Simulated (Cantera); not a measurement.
An adiabatic, constant-volume homogeneous reactor starts with 4.79 % C3H8, 20.0 % O2, 75.2 % N2, equivalence ratio 1.2, at 1298 K and 233 Torr.

Model: GRI-Mech 3.0 (53 species, 325 reactions), integrated in Cantera. GRI-Mech 3.0 was tuned for natural gas; its chemistry of propane as a main component is partial and can be far from experiment.

x: mole fraction; the columns are a selection and need not sum to one.

```
t (s)     T (K)  P (bar)  x C3H8    x O2   x CH2CO    x H2O2      x O    x HO2
--------  -----  -------  ------  ------  --------  --------  -------  -------
2.00e-6    1298    0.310  0.0479   0.200    <1e-12  3.30e-10  9.10e-9  3.76e-7
9.15e-6    1298    0.310  0.0479   0.200  3.76e-11       [?]      [?]      [?]
4.18e-5    1297    0.310  0.0478   0.200   8.95e-9   1.05e-6  1.14e-7  3.60e-5
0.000191   1295    0.310  0.0467   0.199   1.62e-6   7.98e-6  2.82e-7  3.49e-5
0.000875   1301    0.313  0.0400   0.195   8.75e-5   1.58e-5  6.34e-7  5.74e-5
0.00400    2820    0.765  <1e-12  0.0120    <1e-12   1.49e-7  0.00739  3.57e-6
0.0183     2818    0.764  <1e-12  0.0117    <1e-12   1.48e-7  0.00727  3.51e-6
0.0837     2818    0.764  <1e-12  0.0117    <1e-12   1.48e-7  0.00727  3.51e-6
0.383      2818    0.764  <1e-12  0.0117    <1e-12   1.48e-7  0.00727  3.51e-6
1.75       2818    0.764  <1e-12  0.0117    <1e-12   1.48e-7  0.00727  3.51e-6
8.00       2818    0.764  <1e-12  0.0117    <1e-12   1.48e-7  0.00727  3.51e-6
```

Problem. Complete the blanks.

Solution. 
- 9.15e-6, x H2O2: 2.39e-8
- 9.15e-6, x O: 5.75e-8
- 9.15e-6, x HO2: 5.38e-6
